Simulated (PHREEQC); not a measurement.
Part of a PHREEQC output (ion-association model, wateq4f.dat) (species under 1e-09 mol/kgw left out):

```
Initial solution 1.

-----------------------------Solution composition------------------------------

	Elements           Molality       Moles

	Cl                2.040e-02   2.040e-02
	Fe(3)             6.800e-03   6.800e-03
	Na                1.020e-02   1.020e-02
	P                 2.600e-02   2.600e-02
	Se(6)             5.100e-03   5.100e-03

----------------------------Description of solution----------------------------

                                       pH  =   1.934      Charge balance
                                       pe  =   4.000
                        Activity of water  =   0.999
                 Ionic strength (mol/kgw)  =   4.816e-02
                       Mass of water (kg)  =   1.000e+00
                 Total alkalinity (eq/kg)  =  -3.960e-02
                       Temperature (°C)  =  25.00
                  Electrical balance (eq)  =   9.263e-12
 Percent error, 100*(Cat-|An|)/(Cat+|An|)  =   0.00
                               Iterations  =  12
                                  Total H  = 1.110904e+02
                                  Total O  = 5.563062e+01

----------------------------Distribution of species----------------------------

                                               Log       Log       Log    mole V
   Species          Molality    Activity  Molality  Activity     Gamma  cm³/mol

   H+              1.360e-02   1.164e-02    -1.866    -1.934    -0.068      0.00
   H2O             5.551e+01   9.987e-01     1.744    -0.001     0.000     18.07
Cl            2.040e-02
   Cl-             2.040e-02   1.663e-02    -1.690    -1.779    -0.089     (0)
   FeCl+2          1.941e-06   9.099e-07    -5.712    -6.041    -0.329     (0)
   FeCl2+          8.210e-08   6.760e-08    -7.086    -7.170    -0.084     (0)
Fe(3)         6.800e-03
   FeH2PO4+2       6.788e-03   3.232e-03    -2.168    -2.490    -0.322     (0)
   Fe+3            7.396e-06   1.812e-06    -5.131    -5.742    -0.611     (0)
   FeOH+2          2.142e-06   1.004e-06    -5.669    -5.998    -0.329     (0)
   FeCl+2          1.941e-06   9.099e-07    -5.712    -6.041    -0.329     (0)
   FeCl2+          8.210e-08   6.760e-08    -7.086    -7.170    -0.084     (0)
   Fe(OH)2+        3.435e-08   2.854e-08    -7.464    -7.545    -0.081     (0)
   FeHPO4+         2.074e-08   1.725e-08    -7.683    -7.763    -0.080     (0)
Na            1.020e-02
   Na+             1.020e-02   8.420e-03    -1.991    -2.075    -0.083     (0)
P             2.600e-02
   H3PO4           1.123e-02   1.136e-02    -1.950    -1.945     0.005     (0)
   H2PO4-          7.980e-03   6.629e-03    -2.098    -2.179    -0.081     (0)
   FeH2PO4+2       6.788e-03   3.232e-03    -2.168    -2.490    -0.322     (0)
   HPO4-2          7.547e-08   3.537e-08    -7.122    -7.451    -0.329     (0)
   FeHPO4+         2.074e-08   1.725e-08    -7.683    -7.763    -0.080     (0)
Se(6)         5.100e-03
   SeO4-2          3.933e-03   1.807e-03    -2.405    -2.743    -0.338     (0)
   HSeO4-          1.167e-03   9.612e-04    -2.933    -3.017    -0.084     (0)

------------------------------Saturation indices-------------------------------

  Phase               SI** log IAP   log K(298 K,   1 atm)

  Fe(OH)2.7Cl.3     1.99     -1.05   -3.04  Fe(OH)2.7Cl0.3
  Fe(OH)3(a)       -4.83      0.06    4.89  Fe(OH)3
  Goethite          1.06      0.06   -1.00  FeOOH
  H2(g)           -11.87    -15.02   -3.15  H2
  H2O(g)           -1.51     -0.00    1.51  H2O
  Halite           -5.44     -3.85    1.58  NaCl
  Hematite          4.13      0.12   -4.01  Fe2O3
  Maghemite        -6.27      0.12    6.39  Fe2O3
  O2(g)           -59.45    -62.34   -2.89  O2
  Strengite         2.79    -23.61  -26.40  FePO4:2H2O

**For a gas, SI = log10(fugacity). Fugacity = pressure * phi / 1 atm.
  For ideal gases, phi = 1.
```

Task: What share of the Se does its main species hold, and what mean charge does dissolved Se carry?

Result: SeO4-2 holds 77 % of the Se; over all its species the charge per Se is -1.77.

This is a speciation only: nothing precipitates in the calculation. Saturation is exceeded, for instance for Strengite, Hematite (slow to form); the values hold only as long as no solid forms. Complexes and solids missing from the database can't appear. H3PO4, which wateq4f.dat lacks, is added to it with the constant of phreeqc.dat. Rows of some solids may be left out of the saturation table. The pe isn't typed and stays at its default of 4, so the indices of metals, sulfur and redox gases mean little.
